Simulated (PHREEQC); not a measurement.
Synthetic water in mmol/kgw, 17 °C, pH 2.56, pe 10.1:

```tsv
constituent	mmol/kgw
Na	3.99
K	0.59
Ca	0.704
Mg	0.802
Cl	0.659
S(6)	6.35
Mn(2)	0.079
Ba	0.00242
Fe(3)	0.0157
B	0.0178
```

Valence states are taken as typed.

All values are PHREEQC results (ion-association model, phreeqc.dat), not measurements.

Precipitation was switched off in this run.

### Question
Estimate the ionic strength, specific conductance.

### Answer
ionic strength 0.0171 mol/kgw; specific conductance 1720 µS/cm.

### Question
In which forms is Mn present?

### Answer
Mn+2 78 %, MnSO4 22 % of the Mn.

Examples of supersaturated solids here: Barite, Hematite (slow to form). Others may be too. Species that the database lacks are ignored.
